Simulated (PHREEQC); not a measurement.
Part of a PHREEQC output (ion-association model, wateq4f.dat) (species under 1e-09 mol/kgw left out):

```
Initial solution 1.

-----------------------------Solution composition------------------------------

	Elements           Molality       Moles

	B                 4.300e-02   4.300e-02
	N(-3)             1.500e-01   1.500e-01
	S(6)              7.500e-02   7.500e-02

----------------------------Description of solution----------------------------

                                       pH  =   5.317      Charge balance
                                       pe  =   4.000
                        Activity of water  =   0.996
                 Ionic strength (mol/kgw)  =   1.749e-01
                       Mass of water (kg)  =   1.000e+00
                 Total alkalinity (eq/kg)  =   3.084e-14
                       Temperature (°C)  =  20.00
                  Electrical balance (eq)  =  -8.514e-13
 Percent error, 100*(Cat-|An|)/(Cat+|An|)  =  -0.00
                               Iterations  =   6
                                  Total H  = 1.117414e+02
                                  Total O  = 5.593522e+01

----------------------------Distribution of species----------------------------

                                               Log       Log       Log    mole V
   Species          Molality    Activity  Molality  Activity     Gamma  cm³/mol

   H+              5.990e-06   4.817e-06    -5.223    -5.317    -0.095      0.00
   OH-             1.951e-09   1.404e-09    -8.710    -8.853    -0.143     (0)
   H2O             5.551e+01   9.959e-01     1.744    -0.002     0.000     18.05
B             4.300e-02
   H3BO3           4.299e-02   4.476e-02    -1.367    -1.349     0.017     (0)
   H2BO3-          7.004e-06   4.873e-06    -5.155    -5.312    -0.158     (0)
N(-3)         1.500e-01
   NH4+            1.249e-01   9.421e-02    -0.903    -1.026    -0.123     (0)
   NH4SO4-         2.506e-02   1.877e-02    -1.601    -1.727    -0.126     (0)
   NH3             7.781e-06   7.781e-06    -5.109    -5.109     0.000     (0)
S(6)          7.500e-02
   SO4-2           4.993e-02   1.547e-02    -1.302    -1.811    -0.509     (0)
   NH4SO4-         2.506e-02   1.877e-02    -1.601    -1.727    -0.126     (0)
   HSO4-           8.797e-06   6.509e-06    -5.056    -5.187    -0.131     (0)

------------------------------Saturation indices-------------------------------

  Phase               SI** log IAP   log K(293 K,   1 atm)

  H2(g)           -18.63    -21.76   -3.13  H2
  H2O(g)           -1.64     -0.00    1.64  H2O
  NH3(g)           -6.98     -5.11    1.87  NH3
  O2(g)           -47.65    -50.50   -2.85  O2

**For a gas, SI = log10(fugacity). Fugacity = pressure * phi / 1 atm.
  For ideal gases, phi = 1.
```

### Question
What share of the N does its main species hold, and what mean charge does dissolved N carry?

### Answer
NH4+ holds 83 % of the N; over all its species the charge per N is 0.67.

This is a speciation only: nothing precipitates in the calculation. Rows of some solids may be left out of the saturation table. The pe isn't typed and stays at its default of 4, so the indices of metals, sulfur and redox gases mean little.
